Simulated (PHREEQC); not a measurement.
Solution (25 °C and 500 atm): 0.059 mol HF and 0.11 mol K2HPO4 per kg of water. Closed to the air; pH follows from the charge balance.

Computed with PHREEQC (ion-association model, phreeqc.dat).

Each row changes one thing in this solution. Precipitation was switched off in this run.

```tsv
case	pH	ionic strength (mol/kgw)	H2PO4- (mol/kgw)	HPO4-2 (mol/kgw)	KHPO4- (mol/kgw)	HF (mol/kgw)
as made	6.48	0.264	0.0590	0.0473	0.00371	1.45e-5
0.0016 mol/kgw NaHCO3 added	6.49	0.266	0.0586	0.0476	[?]	1.43e-5
temperature from 25 to 75 °C	6.37	0.264	0.0589	0.0475	[?]	4.89e-5
temperature from 25 to 40 °C	[?]	0.264	0.0590	0.0473	0.00371	2.06e-5
HF from 0.059 to 0.118 mol/kgw	4.16	0.220	0.109	0.000397	3.37e-5	0.00576
```

Question: Fill in the missing entries.

Answer: 
- 0.0016 mol/kgw NaHCO3 added, KHPO4- (mol/kgw): 0.00372
- temperature from 25 to 75 °C, KHPO4- (mol/kgw): 0.00353
- temperature from 25 to 40 °C, pH: 6.45

Complexes and solids missing from the database can't appear. Under pressure, the constants of complexes without a molar volume in the database are unreliable. Constants without temperature data keep their 25 °C values here.
